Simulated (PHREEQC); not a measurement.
## Hard or scaling water: speciation

Solution (25 °C): 0.0037 mol BaCl2 and 0.00043 mol Na2SO4 per kg of water. Closed to the air; pH follows from the charge balance.

All values are PHREEQC results (ion-association model, phreeqc.dat), not measurements.

Precipitation was switched off in this run.

Q: What specific conductance does the model give?

A: specific conductance 982 µS/cm.

Q: In which forms is S present?

A: SO4-2 58 %, BaSO4 42 % of the S.

Saturation is exceeded, for instance for Barite; the values hold only as long as no solid forms. Species that the database lacks are ignored.
